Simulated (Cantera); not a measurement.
What does this Cantera script print?

```python
import numpy as np
import cantera as ct

gas_names = """
    O2 N2
""".split()
cond_names = """
    Cr(cr) CrN(s) Cr2N(s) Cr2O3(s)
""".split()


# ... load() reads the species with a 1 bar reference pressure and builds the phases ...
species = {s.name: s for s in load("nasa_gas.yaml", gas_names) + load("nasa_condensed.yaml", cond_names)}
T = 875
g = {n: (s.thermo.h(T) - T * s.thermo.s(T)) / (ct.gas_constant * T * np.log(10)) for n, s in species.items()}
valid = cond_names  # the entries whose range holds T


def stable(la, lb):
    # potentials (over RT ln 10) of the two non-metals from log10 p(O2) and log10 p(N2) in bar
    mu = {}
    mu["O"] = (g["O2"] + la) / 2
    mu["N"] = (g["N2"] + lb) / 2
    cost = {}
    for n in valid:
        c = species[n].composition
        cost[n] = (g[n] - sum(c.get(e, 0) * m for e, m in mu.items())) / c["Cr"]
    return min(cost, key=cost.get)


results = []
for lb in [0, -2.5, -5, -7.5, -10, -12.5, -15, -17.5, -20, -22.5, -25]:
    row = [stable(la, lb) for la in [-38, -36, -34, -32, -30, -28, -26, -24, -22, -20, -18, -16, -14, -12, -10, -8, -6, -4, -2, 0]]
    results.append(row)
    print(f"{lb:6.1f}  " + " ".join(f"{valid.index(n):x}" for n in row))
print("key: " + ", ".join(f"{i:x} {n}" for i, n in enumerate(valid)))
```

Result:

```
   0.0  1 1 1 1 3 3 3 3 3 3 3 3 3 3 3 3 3 3 3 3
  -2.5  1 1 1 3 3 3 3 3 3 3 3 3 3 3 3 3 3 3 3 3
  -5.0  2 2 3 3 3 3 3 3 3 3 3 3 3 3 3 3 3 3 3 3
  -7.5  0 0 3 3 3 3 3 3 3 3 3 3 3 3 3 3 3 3 3 3
 -10.0  0 0 3 3 3 3 3 3 3 3 3 3 3 3 3 3 3 3 3 3
 -12.5  0 0 3 3 3 3 3 3 3 3 3 3 3 3 3 3 3 3 3 3
 -15.0  0 0 3 3 3 3 3 3 3 3 3 3 3 3 3 3 3 3 3 3
 -17.5  0 0 3 3 3 3 3 3 3 3 3 3 3 3 3 3 3 3 3 3
 -20.0  0 0 3 3 3 3 3 3 3 3 3 3 3 3 3 3 3 3 3 3
 -22.5  0 0 3 3 3 3 3 3 3 3 3 3 3 3 3 3 3 3 3 3
 -25.0  0 0 3 3 3 3 3 3 3 3 3 3 3 3 3 3 3 3 3 3
key: 0 Cr(cr), 1 CrN(s), 2 Cr2N(s), 3 Cr2O3(s)
```

Source: NASA polynomial tables (part measured, part estimated), evaluated in Cantera.
